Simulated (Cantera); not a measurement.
## FeS + O2 + N2 (roasting and sulfation)

Charge: 1 mol FeS, a varied amount of O2, 5.5 mol N2, held at 1 atm.

Method: chemical equilibrium by Gibbs-energy minimisation in Cantera with the NASA 1993 tables (ideal gas, pure condensed phases). Candidate condensed phases: Fe, FeO, FeS, FeSO4, FeS2, Fe2O3, Fe2(SO4)3, Fe3O4, S; 19 gas species. Metal and sulfide melt together well below either melting point, which pure phases cannot show. Mutual solubility and eutectic melting of coexisting phases are not modelled. The tables' stoichiometric FeO is somewhat more stable than real wüstite, so its field is too wide. FeO, FeS: taken at fixed stoichiometry. Rates play no part.

Problem. Map the stable condensed phases over T = 925, 975, 1025, 1075, 1125, 1175, 1225, 1275, 1325 K and n(O2) in mol = 0.33, 0.46, 0.6, 0.74, 0.87, 1, 1.1, 1.3, 1.4, 1.6, 1.7, 1.8.

Solution. 
```
T in K \ n(O2) in mol
         0.33 0.46  0.6 0.74 0.87    1  1.1  1.3  1.4  1.6  1.7  1.8
   1325     A    A    B    B    B    B    B    B    B    C    D    E
   1275     B    B    B    B    B    B    B    B    B    C    D    E
   1225     B    B    B    B    B    B    B    B    B    C    D    E
   1175     B    B    B    B    B    B    B    B    B    C    D    E
   1125     B    B    B    B    B    B    B    B    B    C    D    E
   1075     B    B    B    B    B    B    B    B    B    C    D    E
   1025     B    B    B    B    B    B    B    B    B    C    D    E
    975     B    B    B    B    B    B    B    B    B    B    D    E
    925     B    B    B    B    B    B    B    B    B    B    D    E
```
A: FeO + FeS; B: FeS + Fe3O4; C: Fe3O4; D: Fe2O3 + Fe3O4; E: Fe2O3.
